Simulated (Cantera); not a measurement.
Input (Python, Cantera) and output of one run.

```python
import numpy as np
import cantera as ct

gas_names = """
    C CCL CCLF3 CCL2 CCL2F2 CCL3 CCL3F CCL4 CF CF2 CF3 CF4 CH CHCL CHCLF2 CHCL2F CHCL3 CHF3 CH2 CH2CLF
    CH2CL2 CH2F2 CH3 CH3CL CH3F CH4 C2 C2CL2 C2CL4 C2CL6 C2F2 C2F4 C2H C2HCL C2HF C2H2,acetylene
    C2H2,vinylidene C2H3,vinyl C2H4 C2H5 C2H6 C3 C3H3,propargyl C3H4,allene C3H4,propyne C3H4,cyclo-
    C3H5,allyl C3H6,propylene C3H6,cyclo- C3H7,n-propyl C3H7,i-propyl C3H8 C4 C4H2 C4H4,1,3-cyclo-
    C4H6,butadiene C4H6,2-butyne C4H6,cyclo- C4H8,1-butene C4H8,cis2-buten C4H8,tr2-butene
    C4H8,isobutene C4H8,cyclo- C4H9,n-butyl C4H9,i-butyl C4H9,s-butyl C4H9,t-butyl C4H10,isobutane
    C4H10,n-butane C5 C5H6,1,3cyclo- C5H8,cyclo- C5H10,1-pentene C5H10,cyclo- C5H11,pentyl
    C5H11,t-pentyl C5H12,n-pentane C5H12,i-pentane CH3C(CH3)2CH3 C6H2 C6H5,phenyl C6H6 C6H10,cyclo-
    C6H12,1-hexene C6H12,cyclo- C6H13,n-hexyl C7H7,benzyl C7H8 C7H14,1-heptene C7H15,n-heptyl
    C7H16,n-heptane C8H8,styrene C8H10,ethylbenz C8H16,1-octene C8H17,n-octyl C8H18,isooctane
    C8H18,n-octane C9H19,n-nonyl C10H8,naphthale C10H21,n-decyl C12H9,o-bipheny C12H10,bipheny CL CLF
    CLF3 CL2 F F2 H HCL HF H2 H2F2 H3F3 H4F4 H5F5 H6F6 H7F7
""".split()
cond_names = """
    C(gr) C6H6(L) C7H8(L) C8H18(L),n-octa
""".split()


def load(file, names, dense=False):
    # The tables refer to 1 bar. Condensed volumes are neglected.
    table = {s.name: s for s in ct.Species.list_from_file(file)}
    out = []
    for n in names:
        d = dict(table[n].input_data)
        d["thermo"] = dict(d["thermo"], **{"reference-pressure": 1e5})
        if dense:
            d["equation-of-state"] = {"model": "constant-volume", "density": "1e6 g/cm^3"}
        out.append(ct.Species.from_dict(d))
    return out


gas = ct.Solution(thermo="ideal-gas", species=load("nasa_gas.yaml", gas_names))
cond = {s.name: ct.Solution(thermo="fixed-stoichiometry", species=[s], name=s.name)
        for s in load("nasa_condensed.yaml", cond_names, dense=True)}
atoms = {
    'CHF3': {'C': 1, 'H': 1, 'F': 3},
    'HCl': {'H': 1, 'CL': 1},
}
top_T = {'C(gr)': 4500}  # K; cautious upper limits of use, not melting points


def equilibrate(T, P, feed):
    n = {}
    for name, mol in feed.items():
        for a, k in atoms[name].items():
            n[a] = n.get(a, 0.0) + k * mol
    gas.TPX = T, P, n
    mass = sum(n.values()) * gas.mean_molecular_weight
    gas.equilibrate("TP")
    valid = [c for c in cond.values() if c.min_temp <= T <= top_T.get(c.name, c.max_temp)]
    mix = ct.Mixture([(gas, mass / gas.mean_molecular_weight)] + [(c, 0.0) for c in valid])
    mix.T, mix.P = T, P
    mix.equilibrate("TP", solver="vcs", rtol=1e-11, max_steps=5000)
    return mix


results = []
feed = {'CHF3': 1, 'HCl': 0.52}  # mol
T = 2275  # K
P = 12000  # Pa
mix = equilibrate(T, P, feed)
results.append((T, P, feed, dict(zip(mix.species_names, mix.species_moles))))
print(gas.report(threshold=1e-06))
for i in range(1, mix.n_phases):
    print(f"{mix.phase(i).name:16s} {mix.phase_moles(i):12.5e} mol")
```

It prints:

```
       temperature   2275 K
          pressure   12000 Pa
           density   0.020479 kg/m^3
  mean mol. weight   32.281 kg/kmol
   phase of matter   gas

                          1 kg             1 kmol
                     ---------------   ---------------
          enthalpy        -5.197e+06       -1.6776e+08  J
   internal energy        -5.783e+06       -1.8668e+08  J
           entropy              8901        2.8733e+05  J/K
    Gibbs function       -2.5447e+07       -8.2145e+08  J
 heat capacity c_p            1258.8             40635  J/K
 heat capacity c_v            1001.2             32321  J/K

                      mass frac. Y      mole frac. X     chem. pot. / RT
                     ---------------   ---------------   ---------------
             CCLF3         0.0014992        0.00046331           -94.016
            CCL2F2        5.0895e-06        1.3589e-06            -90.81
                CF        0.00045326        0.00047185           -26.591
               CF2           0.11449          0.073904           -50.134
               CF3         0.0094104         0.0044022           -73.678
               CF4            0.2666          0.097791           -97.221
              CHF3        2.0467e-05        9.4366e-06           -92.266
             C2CL2        1.1737e-05        3.9915e-06           -46.771
              C2F2        5.3186e-06        2.7684e-06           -53.182
              C2F4        1.3505e-05        4.3589e-06           -100.27
                CL           0.21377           0.19466           -20.338
               CLF        0.00060843        0.00036072           -43.881
               CL2         0.0028779         0.0013103           -40.676
                 F          0.018285          0.031069           -23.543
                 H        3.9101e-07        1.2522e-05           -18.589
               HCL         0.0063488         0.0056214           -38.927
                HF            0.3656           0.58991           -42.132
     [ +101 minor]        2.7419e-06        1.8154e-06

C(gr)             5.48080e-01 mol
```

These are equilibrium values from Cantera (NASA tables, ideal gas, pure condensed phases), not measurements of a reactor. Gases not in the tables: C2F6 and larger saturated fluorocarbons.
